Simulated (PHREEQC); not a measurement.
PHREEQC input (ion-association model, phreeqc.dat):

```
SOLUTION 1
  temp 25
  pressure 300
  units mmol/kgw
  pH 7 charge
  S(-2) 4.2
  Na 21.4
  Cl 13
END
```

Output (species under 1e-08 mol/kgw left out):

```
Initial solution 1.

-----------------------------Solution composition------------------------------

	Elements           Molality       Moles

	Cl                1.300e-02   1.300e-02
	Na                2.140e-02   2.140e-02
	S(-2)             4.200e-03   4.200e-03

----------------------------Description of solution----------------------------

                                       pH  =  11.419      Charge balance
                                       pe  =   4.000
    Specific Conductance (µS/cm,  25°C)  = 2843
                        Density (g/cm³)  =   1.01113
                               Volume (L)  =   0.99014
                        Activity of water  =   0.999
                 Ionic strength (mol/kgw)  =   2.164e-02
                       Mass of water (kg)  =   1.000e+00
                 Total alkalinity (eq/kg)  =   8.400e-03
                       Temperature (°C)  =  25.00
                           Pressure (atm)  = 300.00
                  Electrical balance (eq)  =  -5.715e-14
 Percent error, 100*(Cat-|An|)/(Cat+|An|)  =  -0.00
                               Iterations  =   8
                                  Total H  = 1.110203e+02
                                  Total O  = 5.551017e+01

----------------------------Distribution of species----------------------------

                                               Log       Log       Log    mole V
   Species          Molality    Activity  Molality  Activity     Gamma  cm³/mol

   OH-             3.958e-03   3.421e-03    -2.403    -2.466    -0.063     -2.96
   H2O             5.551e+01   9.993e-01     1.744    -0.000     0.000     17.83
Cl            1.300e-02
   Cl-             1.300e-02   1.126e-02    -1.886    -1.949    -0.063     18.35
Na            2.140e-02
   Na+             2.140e-02   1.864e-02    -1.670    -1.730    -0.060     -0.43
S(-2)         4.200e-03
   HS-             3.958e-03   3.421e-03    -2.403    -2.466    -0.063     20.83
   S-2             2.421e-04   1.399e-04    -3.616    -3.854    -0.238     (0)
   H2S             9.348e-08   9.395e-08    -7.029    -7.027     0.002     36.67

------------------------------Saturation indices-------------------------------

  Phase               SI** log IAP   log K(298 K, 300 atm)

  H2(g)           -30.89    -34.14   -3.25  H2
  H2O(g)           -1.41     -0.00    1.41  H2O
  H2S(g)           -5.78    -13.88   -8.10  H2S
  Halite           -5.30     -3.68    1.62  NaCl
  O2(g)           -21.32    -24.37   -3.05  O2
  Sulfur           19.12     23.81    4.69  S

**For a gas, SI = log10(fugacity). Fugacity = pressure * phi / 1 atm.
  For ideal gases, phi = 1.
```

Precipitation was switched off in this run. Under pressure, the constants of complexes without a molar volume in the database are unreliable. The database's pK near 12.9 for HS-/S-2 is now thought far too low, so its S-2 is overstated. Rows of some solids may be left out of the saturation table. The pe isn't typed and stays at its default of 4, so the indices of metals, sulfur and redox gases mean little. Solids without a molar volume get a wrong pressure term in the table.
